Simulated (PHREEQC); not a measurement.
Part of a PHREEQC output (ion-association model, phreeqc.dat) (species under 1e-09 mol/kgw left out):

```
Initial solution 1.

-----------------------------Solution composition------------------------------

	Elements           Molality       Moles

	Na                5.222e-03   5.222e-03
	Si                6.100e-05   6.100e-05

----------------------------Description of solution----------------------------

                                       pH  =  11.673      Charge balance
                                       pe  =   4.000
    Specific Conductance (µS/cm,  25°C)  = 1215
                        Density (g/cm³)  =   0.99728
                               Volume (L)  =   1.00294
                        Activity of water  =   1.000
                 Ionic strength (mol/kgw)  =   5.224e-03
                       Mass of water (kg)  =   1.000e+00
                 Total alkalinity (eq/kg)  =   5.222e-03
                       Temperature (°C)  =  25.00
                  Electrical balance (eq)  =   7.806e-18
 Percent error, 100*(Cat-|An|)/(Cat+|An|)  =   0.00
                               Iterations  =  10
                                  Total H  = 1.110178e+02
                                  Total O  = 5.551162e+01

----------------------------Distribution of species----------------------------

                                               Log       Log       Log    mole V
   Species          Molality    Activity  Molality  Activity     Gamma  cm³/mol

   OH-             5.159e-03   4.771e-03    -2.287    -2.321    -0.034     -4.06
   H2O             5.551e+01   9.998e-01     1.744    -0.000     0.000     18.07
Na            5.222e-03
   Na+             5.222e-03   4.838e-03    -2.282    -2.315    -0.033     -1.42
Si            6.100e-05
   H3SiO4-         5.791e-05   5.359e-05    -4.237    -4.271    -0.034     28.01
   H2SiO4-2        2.322e-06   1.718e-06    -5.634    -5.765    -0.131     (0)
   H4SiO4          7.700e-07   7.710e-07    -6.113    -6.113     0.001     52.08

------------------------------Saturation indices-------------------------------

  Phase               SI** log IAP   log K(298 K,   1 atm)

  Chalcedony       -2.56     -6.11   -3.55  SiO2
  H2(g)           -31.40    -34.50   -3.10  H2
  H2O(g)           -1.50     -0.00    1.50  H2O
  O2(g)           -20.49    -23.39   -2.89  O2
  Quartz           -2.13     -6.11   -3.98  SiO2
  SiO2(a)          -3.40     -6.11   -2.71  SiO2

**For a gas, SI = log10(fugacity). Fugacity = pressure * phi / 1 atm.
  For ideal gases, phi = 1.
```

Problem. What share of the Si does its main species hold, and what mean charge does dissolved Si carry?

Solution. H3SiO4- holds 95 % of the Si; over all its species the charge per Si is -1.03.

Precipitation was switched off in this run. Rows of some solids may be left out of the saturation table. The pe isn't typed and stays at its default of 4, so the indices of metals, sulfur and redox gases mean little.
